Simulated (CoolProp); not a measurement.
100 sccm (0 °C, 1 atm) of nitrogen bubbles through liquid diethyl ether at 279 K and leaves saturated at a total pressure of 0.15 MPa (ideal gas phase). Each further row changes one setting.

Computed with CoolProp (reference Helmholtz-energy equation of state, Thol 2014).

| case | vapour pressure (kPa) | mole fraction of vapour | delivery (mg/min) | delivery (sccm) | change of delivery for a bath 1 K warmer (%) |
|---|---|---|---|---|---|
| as stated | 32.4 | 0.216 | 91.0 | 27.5 | [?] |
| bath temperature 284 K | [?] | [?] | 121 | [?] | 6.1 |
| total pressure 0.3 MPa | 32.4 | 0.108 | 40.0 | [?] | 5.1 |

Problem. Complete the blanks.

Solution. 
- as stated, change of delivery for a bath 1 K warmer (%): 5.9
- bath temperature 284 K, vapour pressure (kPa): 40.3
- bath temperature 284 K, mole fraction of vapour: 0.269
- bath temperature 284 K, delivery (sccm): 36.7
- total pressure 0.3 MPa, delivery (sccm): 12.1
